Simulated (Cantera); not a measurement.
Standard-state values (1 bar) from the NASA 1993 polynomials, evaluated with Cantera. Values are per mole of reaction as written; species without (g) are pure solids or liquids, kept so even where they would boil at 1 bar.

5 CrO₃(g) + 3 CrN ⇌ 4 Cr₂O₃ + 3 NO(g)

```json
[
 {"T (K)": "423", "ΔH° (kJ)": "?", "ΔS° (J/K)": "?", "ΔG° (kJ)": "?", "log10 K": "?"},
 {"T (K)": "623", "ΔH° (kJ)": "-2425.2", "ΔS° (J/K)": "-430.7", "ΔG° (kJ)": "-2156.8", "log10 K": "180.83"},
 {"T (K)": "823", "ΔH° (kJ)": "?", "ΔS° (J/K)": "?", "ΔG° (kJ)": "?", "log10 K": "?"},
 {"T (K)": "1023", "ΔH° (kJ)": "-2402.1", "ΔS° (J/K)": "-402.1", "ΔG° (kJ)": "-1990.8", "log10 K": "101.65"},
 {"T (K)": "1223", "ΔH° (kJ)": "?", "ΔS° (J/K)": "?", "ΔG° (kJ)": "?", "log10 K": "?"},
 {"T (K)": "1423", "ΔH° (kJ)": "?", "ΔS° (J/K)": "?", "ΔG° (kJ)": "?", "log10 K": "?"},
 {"T (K)": "1623", "ΔH° (kJ)": "-2365.9", "ΔS° (J/K)": "-374.4", "ΔG° (kJ)": "-1758.3", "log10 K": "56.59"}
]
```

Q: Some entries are withheld; supply them.

A: 
- 423, ΔH° (kJ): -2437.6
- 423, ΔS° (J/K): -455.0
- 423, ΔG° (kJ): -2245.1
- 423, log10 K: 277.24
- 823, ΔH° (kJ): -2413.4
- 823, ΔS° (J/K): -414.4
- 823, ΔG° (kJ): -2072.4
- 823, log10 K: 131.53
- 1223, ΔH° (kJ): -2390.5
- 1223, ΔS° (J/K): -391.8
- 1223, ΔG° (kJ): -1911.4
- 1223, log10 K: 81.64
- 1423, ΔH° (kJ): -2378.5
- 1423, ΔS° (J/K): -382.7
- 1423, ΔG° (kJ): -1834.0
- 1423, log10 K: 67.32
